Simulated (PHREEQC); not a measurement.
PHREEQC input (ion-association model, wateq4f.dat):

```
SOLUTION_SPECIES
  PO4-3 + 3H+ = H3PO4  # constants of phreeqc.dat
    -log_k 21.721
    -delta_h -10.1 kJ
SOLUTION 1
  temp 62
  units mmol/kgw
  pH 7 charge
  C(4) 4.5
  K 12.6
  Si 0.00093
  P 3.6
END
```

Output (species under 1e-10 mol/kgw left out):

```
Initial solution 1.

-----------------------------Solution composition------------------------------

	Elements           Molality       Moles

	C(4)              4.500e-03   4.500e-03
	K                 1.260e-02   1.260e-02
	P                 3.600e-03   3.600e-03
	Si                9.300e-07   9.300e-07

----------------------------Description of solution----------------------------

                                       pH  =   9.237      Charge balance
                                       pe  =   4.000
                        Activity of water  =   1.000
                 Ionic strength (mol/kgw)  =   1.681e-02
                       Mass of water (kg)  =   1.000e+00
                 Total alkalinity (eq/kg)  =   9.000e-03
                       Total CO2 (mol/kg)  =   4.500e-03
                       Temperature (°C)  =  62.00
                  Electrical balance (eq)  =  -6.133e-18
 Percent error, 100*(Cat-|An|)/(Cat+|An|)  =  -0.00
                               Iterations  =   9
                                  Total H  = 1.110200e+02
                                  Total O  = 5.553432e+01

----------------------------Distribution of species----------------------------

                                               Log       Log       Log    mole V
   Species          Molality    Activity  Molality  Activity     Gamma  cm³/mol

   OH-             2.051e-04   1.779e-04    -3.688    -3.750    -0.062     (0)
   H+              6.518e-10   5.795e-10    -9.186    -9.237    -0.051      0.00
   H2O             5.551e+01   9.996e-01     1.744    -0.000     0.000     18.34
C(4)          4.500e-03
   HCO3-           3.790e-03   3.319e-03    -2.421    -2.479    -0.058     (0)
   CO3-2           7.061e-04   4.155e-04    -3.151    -3.381    -0.230     (0)
   CO2             3.762e-06   3.777e-06    -5.425    -5.423     0.002     (0)
K             1.260e-02
   K+              1.255e-02   1.089e-02    -1.901    -1.963    -0.061     (0)
   KHPO4-          4.988e-05   4.368e-05    -4.302    -4.360    -0.058     (0)
P             3.600e-03
   HPO4-2          3.522e-03   2.056e-03    -2.453    -2.687    -0.234     (0)
   KHPO4-          4.988e-05   4.368e-05    -4.302    -4.360    -0.058     (0)
   H2PO4-          1.822e-05   1.596e-05    -4.739    -4.797    -0.058     (0)
   PO4-3           1.036e-05   3.088e-06    -4.985    -5.510    -0.526     (0)
Si            9.300e-07
   H4SiO4          5.108e-07   5.127e-07    -6.292    -6.290     0.002     (0)
   H3SiO4-         4.187e-07   3.642e-07    -6.378    -6.439    -0.061     (0)
   H2SiO4-2        5.041e-10   2.966e-10    -9.298    -9.528    -0.230     (0)

------------------------------Saturation indices-------------------------------

  Phase               SI** log IAP   log K(335 K,   1 atm)

  Chalcedony       -3.12     -6.29   -3.17  SiO2
  CO2(g)           -3.63     -5.42   -1.80  CO2
  Cristobalite     -3.15     -6.29   -3.14  SiO2
  H2(g)           -26.47    -29.77   -3.29  H2
  H2O(g)           -0.66     -0.00    0.66  H2O
  O2(g)           -19.16    -22.23   -3.07  O2
  Quartz           -2.79     -6.29   -3.50  SiO2
  Silicagel        -3.63     -6.29   -2.66  SiO2
  SiO2(a)          -3.85     -6.29   -2.44  SiO2

**For a gas, SI = log10(fugacity). Fugacity = pressure * phi / 1 atm.
  For ideal gases, phi = 1.
```

This is a speciation only: nothing precipitates in the calculation. Complexes and solids missing from the database can't appear. H3PO4, which wateq4f.dat lacks, is added to it with the constant of phreeqc.dat. Constants without temperature data keep their 25 °C values here. Rows of some solids may be left out of the saturation table. The pe isn't typed and stays at its default of 4, so the indices of metals, sulfur and redox gases mean little. Solids whose constants lack an enthalpy keep their 25 °C log K in the table.
